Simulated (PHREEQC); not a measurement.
Part of a PHREEQC output (ion-association model, phreeqc.dat) (species under 1e-09 mol/kgw left out):

```
Initial solution 1.

-----------------------------Solution composition------------------------------

	Elements           Molality       Moles

	F                 4.780e-02   4.780e-02
	N(-3)             7.400e-03   7.400e-03
	S(6)              1.800e-02   1.800e-02

----------------------------Description of solution----------------------------

                                       pH  =   1.716      Charge balance
                                       pe  =   4.000
    Specific Conductance (µS/cm,  20°C)  = 7922
                        Density (g/cm³)  =   0.99987
                               Volume (L)  =   1.00298
                        Activity of water  =   0.998
                 Ionic strength (mol/kgw)  =   3.800e-02
                       Mass of water (kg)  =   1.000e+00
                 Total alkalinity (eq/kg)  =  -7.640e-02
                       Temperature (°C)  =  20.00
                  Electrical balance (eq)  =   2.677e-14
 Percent error, 100*(Cat-|An|)/(Cat+|An|)  =   0.00
                               Iterations  =   8
                                  Total H  = 1.111184e+02
                                  Total O  = 5.557822e+01

----------------------------Distribution of species----------------------------

                                               Log       Log       Log    mole V
   Species          Molality    Activity  Molality  Activity     Gamma  cm³/mol

   H+              2.220e-02   1.922e-02    -1.654    -1.716    -0.063      0.00
   H2O             5.551e+01   9.984e-01     1.744    -0.001     0.000     18.05
F             4.780e-02
   HF              4.504e-02   4.543e-02    -1.346    -1.343     0.004     12.26
   F-              2.074e-03   1.723e-03    -2.683    -2.764    -0.081     -1.24
   HF2-            3.437e-04   2.881e-04    -3.464    -3.541    -0.077     21.96
N(-3)         7.400e-03
   NH4+            7.010e-03   5.764e-03    -2.154    -2.239    -0.085     17.92
   NH4SO4-         3.900e-04   3.268e-04    -3.409    -3.486    -0.077     36.26
S(6)          1.800e-02
   HSO4-           8.820e-03   7.391e-03    -2.055    -2.131    -0.077     40.05
   SO4-2           8.790e-03   4.402e-03    -2.056    -2.356    -0.300     14.39
   NH4SO4-         3.900e-04   3.268e-04    -3.409    -3.486    -0.077     36.26

------------------------------Saturation indices-------------------------------

  Phase               SI** log IAP   log K(293 K,   1 atm)

  H2(g)           -11.47    -14.56   -3.09  H2
  H2O(g)           -1.63     -0.00    1.63  H2O
  NH3(g)          -11.83     -9.92    1.90  NH3
  O2(g)           -62.05    -64.90   -2.85  O2

**For a gas, SI = log10(fugacity). Fugacity = pressure * phi / 1 atm.
  For ideal gases, phi = 1.
```

Problem. What share of the S does its main species hold, and what mean charge does dissolved S carry?

Solution. HSO4- holds 49 % of the S; over all its species the charge per S is -1.49.

No solid was allowed to form. Species that the database lacks are ignored. Rows of some solids may be left out of the saturation table. The pe isn't typed and stays at its default of 4, so the indices of metals, sulfur and redox gases mean little.
